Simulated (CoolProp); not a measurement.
CF3OCH3 (HFE-143m) at 298.15 K and 0.195 MPa is throttled through a valve to 0.0763 MPa with no heat exchange. Each further row changes one setting.

The numbers come from the reference Helmholtz-energy equation of state, Akasaka 2012 in CoolProp.

```json
[
 {"case": "as stated", "temperature change (K)": "-2.9", "final density (kg/m³)": "3.17"},
 {"case": "outlet pressure 0.0229 MPa", "temperature change (K)": "-4.3", "final density (kg/m³)": "0.943"},
 {"case": "outlet pressure 0.0992 MPa", "temperature change (K)": "-2.4", "final density (kg/m³)": "4.14"}
]
```
